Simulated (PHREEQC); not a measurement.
0.97 g of hydrous ferric oxide (600 m²/g; 0.2 weak and 0.005 strong sites per Fe, Dzombak-Morel constants, diffuse double layer) in 1 kg of water with 0.001 mol/kgw of an inert sodium salt and 3.8e-06 mol/kgw CdCl2 and 0.00075 mol/kgw MnCl2, at 25 °C; the pH is set by adding NaOH or the inert anion's acid. No oxygen is let in. CO2 from the air is kept out. No solid was allowed to form.

Computed with PHREEQC (ion-association model, wateq4f.dat).

```
pH    Cd sorbed (%)  Mn sorbed (%)  surface charge σ (C/m²)  surface potential ψ (mV)
----  -------------  -------------  -----------------------  ------------------------
4               0.0            0.0                    0.169                       197
4.5             0.2            0.0                    0.118                       180
5               1.4            0.2                    0.080                       161
5.5             8.6            1.4                    0.052                       140
6              25.1            5.0                    0.032                       117
6.5            37.8            9.8                    0.020                        93
7              59.1           24.9                    0.012                        72
7.5            82.8           55.3                    0.009                        58
8              94.7           82.6                    0.006                        44
8.5            98.9           96.3                    0.003                        24
9              99.9           99.5                    0.000                        -2
9.5           100.0           99.9                   -0.004                       -30
10            100.0          100.0                   -0.008                       -58
10.5          100.0          100.0                   -0.016                       -84
11            100.0          100.0                   -0.029                      -108
11.5          100.0          100.0                   -0.053                      -126
12            100.0          100.0                   -0.090                      -132
```
